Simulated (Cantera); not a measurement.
A Cantera script and its output.

```python
import numpy as np
import cantera as ct

gas = ct.Solution("gri30.yaml")
gas.TPX = 525, 87000, {'C2H4': 1, 'O2': 6.12, 'N2': 23}
inlet = ct.Reservoir(gas, clone=True)
gas.equilibrate("HP")  # start burning
reactor = ct.IdealGasConstPressureReactor(gas, energy="on", clone=False)
exhaust = ct.Reservoir(gas, clone=True)
tau = [0.024, 0.012, 0.0056, 0.0027, 0.0013, 0.00062, 0.0003, 0.00014, 7e-05, 3.4e-05, 1.6e-05, 7.8e-06, 3.8e-06][0]
for a, b in ((inlet, reactor), (reactor, exhaust)):
    ct.MassFlowController(a, b, mdot=lambda t: reactor.mass / tau)
net = ct.ReactorNet([reactor])
show = ['C2H4', 'O2', 'C2H2', 'CH4', 'HO2']

rows = []
print(f"{'tau/s':>10s}{'T/K':>9s}" + "".join(f"{s:>11s}" for s in show))
for tau in [0.024, 0.012, 0.0056, 0.0027, 0.0013, 0.00062, 0.0003, 0.00014, 7e-05, 3.4e-05, 1.6e-05, 7.8e-06, 3.8e-06]:
    net.initial_time = 0.0
    net.advance(30 * tau)
    before = gas.X
    net.advance(40 * tau)
    drift = np.max(np.abs(gas.X - before) / (gas.X + 1e-9))
    rows.append([gas.T, *gas[show].X, drift])
    print(f"{tau:10.3e}{gas.T:9.1f}" + "".join(f"{x:11.3e}" for x in gas[show].X))
```

It prints:

```
     tau/s      T/K       C2H4         O2       C2H2        CH4        HO2
 2.400e-02   1739.8  1.127e-05  1.034e-01  1.846e-06  1.028e-07  3.859e-06
 1.200e-02   1729.1  1.644e-05  1.035e-01  2.181e-06  1.482e-07  5.718e-06
 5.600e-03   1711.8  2.515e-05  1.038e-01  2.645e-06  2.402e-07  8.691e-06
 2.700e-03   1687.8  3.868e-05  1.042e-01  3.272e-06  4.282e-07  1.276e-05
 1.300e-03   1654.0  6.228e-05  1.051e-01  4.266e-06  8.819e-07  1.851e-05
 6.200e-04   1606.6  1.095e-04  1.068e-01  6.142e-06  2.187e-06  2.715e-05
 3.000e-04   1542.9  2.210e-04  1.103e-01  1.048e-05  6.754e-06  4.202e-05
 1.400e-04   1439.7  7.119e-04  1.185e-01  3.100e-05  3.883e-05  8.769e-05
 7.000e-05    525.0  3.320e-02  2.032e-01  4.263e-18  7.808e-18  1.312e-17
 3.400e-05    525.0  3.320e-02  2.032e-01  3.236e-21  5.927e-21  9.956e-21
 1.600e-05    525.0  3.320e-02  2.032e-01  2.044e-22  3.744e-22  6.289e-22
 7.800e-06    525.0  3.320e-02  2.032e-01  1.291e-23  2.365e-23  3.972e-23
 3.800e-06    525.0  3.320e-02  2.032e-01  8.156e-25  1.494e-24  2.509e-24
```

Cantera simulation using GRI-Mech 3.0 (53 species, 325 reactions); the numbers are that mechanism's predictions, not measurements. GRI-Mech 3.0 was tuned for natural gas; its chemistry of ethylene as a main component is partial and can be far from experiment.
